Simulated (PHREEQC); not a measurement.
PHREEQC input (ion-association model, phreeqc.dat):

```
SOLUTION 1
  temp 25
  units mol/kgw
  pH 7 charge
  S(6) 0.32
  Cu(2) 0.32
  N(5) 0.00029
  Cl 0.43
  Na 0.43
END
```

Output (species under 1e-08 mol/kgw left out):

```
Initial solution 1.

-----------------------------Solution composition------------------------------

	Elements           Molality       Moles

	Cl                4.300e-01   4.300e-01
	Cu(2)             3.200e-01   3.200e-01
	N(5)              2.900e-04   2.900e-04
	Na                4.300e-01   4.300e-01
	S(6)              3.200e-01   3.200e-01

----------------------------Description of solution----------------------------

                                       pH  =   4.094      Charge balance
                                       pe  =   4.000
    Specific Conductance (µS/cm,  25°C)  = 47710
                        Density (g/cm³)  =   1.06365
                               Volume (L)  =   1.01182
                        Activity of water  =   0.978
                 Ionic strength (mol/kgw)  =   1.055e+00
                       Mass of water (kg)  =   1.000e+00
                 Total alkalinity (eq/kg)  =  -2.900e-04
                       Temperature (°C)  =  25.00
                  Electrical balance (eq)  =   3.247e-10
 Percent error, 100*(Cat-|An|)/(Cat+|An|)  =   0.00
                               Iterations  =  17
                                  Total H  = 1.110128e+02
                                  Total O  = 5.678713e+01

----------------------------Distribution of species----------------------------

                                               Log       Log       Log    mole V
   Species          Molality    Activity  Molality  Activity     Gamma  cm³/mol

   H+              1.086e-04   8.057e-05    -3.964    -4.094    -0.130      0.00
   H2O             5.551e+01   9.780e-01     1.744    -0.010     0.000     18.07
Cl            4.300e-01
   Cl-             3.907e-01   2.367e-01    -0.408    -0.626    -0.218     18.97
   CuCl+           3.513e-02   2.102e-02    -1.454    -1.677    -0.223      2.45
   CuCl2           2.096e-03   2.673e-03    -2.679    -2.573     0.106     31.02
   CuCl3-          3.752e-06   2.245e-06    -5.426    -5.649    -0.223     (0)
   CuCl4-2         1.605e-08   2.664e-09    -7.795    -8.574    -0.780     (0)
Cu(2)         3.200e-01
   Cu+2            1.627e-01   3.300e-02    -0.789    -1.482    -0.693    -25.08
   CuSO4           1.200e-01   1.531e-01    -0.921    -0.815     0.106     13.09
   CuCl+           3.513e-02   2.102e-02    -1.454    -1.677    -0.223      2.45
   CuCl2           2.096e-03   2.673e-03    -2.679    -2.573     0.106     31.02
   Cu2(OH)2+2      1.715e-05   7.020e-06    -4.766    -5.154    -0.388     (0)
   CuOH+           6.693e-06   4.005e-06    -5.174    -5.397    -0.223     (0)
   CuCl3-          3.752e-06   2.245e-06    -5.426    -5.649    -0.223     (0)
   Cu(OH)2         7.966e-08   1.016e-07    -7.099    -6.993     0.106     (0)
   CuCl4-2         1.605e-08   2.664e-09    -7.795    -8.574    -0.780     (0)
N(5)          2.900e-04
   NO3-            2.900e-04   1.592e-04    -3.538    -3.798    -0.260     30.52
Na            4.300e-01
   Na+             3.811e-01   2.800e-01    -0.419    -0.553    -0.134     -0.28
   NaSO4-          4.889e-02   3.188e-02    -1.311    -1.496    -0.186     23.26
S(6)          3.200e-01
   SO4-2           1.508e-01   2.272e-02    -0.821    -1.644    -0.822     18.27
   CuSO4           1.200e-01   1.531e-01    -0.921    -0.815     0.106     13.09
   NaSO4-          4.889e-02   3.188e-02    -1.311    -1.496    -0.186     23.26
   HSO4-           2.225e-04   1.780e-04    -3.653    -3.750    -0.097     41.13

------------------------------Saturation indices-------------------------------

  Phase               SI** log IAP   log K(298 K,   1 atm)

  H2(g)           -16.24    -19.34   -3.10  H2
  H2O(g)           -1.51     -0.01    1.50  H2O
  Halite           -2.75     -1.18    1.57  NaCl
  O2(g)           -50.83    -53.72   -2.89  O2

**For a gas, SI = log10(fugacity). Fugacity = pressure * phi / 1 atm.
  For ideal gases, phi = 1.
```

Precipitation was switched off in this run. The ionic strength is past about 0.7 mol/kgw, beyond the range of this activity model, so the values are rough. Rows of some solids may be left out of the saturation table. The pe isn't typed and stays at its default of 4, so the indices of metals, sulfur and redox gases mean little. The printed conductance leaves out ions that have no diffusion coefficient in the database.
